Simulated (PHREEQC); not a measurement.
# Copper plating or etch bath: speciation

Make-up at 25 °C: 140 mmol/kgw CuSO4, 0.11 mmol/kgw HCl and 0.24 mmol/kgw FeCl3. Closed to the air; pH follows from the charge balance.

Model: ion-association model, phreeqc.dat, run in PHREEQC.

**Question.** Give the saturation index SI = log(IAP/K) of Goethite (FeOOH), Fe(OH)3(a) (Fe(OH)3), Hematite (Fe2O3), before anything precipitates. Which could form?

**Answer.** Goethite +6.44; Fe(OH)3(a) +0.55; Hematite +14.90. Supersaturated: Goethite, Fe(OH)3(a), Hematite. (pH 4.02.)
